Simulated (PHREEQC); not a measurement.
Predominance of As at 25 °C: total As 0.004 mol/kgw, in an inert sodium salt; pH is set by adding NaOH or an inert acid, and the ionic strength runs from 0.013 to 0.17 mol/kgw over the map. No CO2 enters from the air. The second axis is pe, inside the stability field of water, with full redox equilibrium. The run lets Arsenolite, As_native precipitate or redissolve, and no other solid.  Each point names the form that holds most of the As.

All values are PHREEQC results (ion-association model, wateq4f.dat), not measurements.

At pe = 7, how does the predominant form change with pH (grid from 1 to 13, step 1)?

H3AsO3 (aq) at pH 1 to 2; H2AsO4- at pH 3 to 6; HAsO4-2 at pH 7 to 11; AsO4-3 at pH 12 to 13.

At pe = -5, how does the predominant form change with pH (grid from 6 to 13, step 1)?

As_native (solid) at pH 6 to 8; H3AsO3 (aq) at pH 9; HAsO4-2 at pH 10 to 11; AsO4-3 at pH 12 to 13.

Phases and species missing from the database can't appear, and slow reactions may keep a real system off this map.
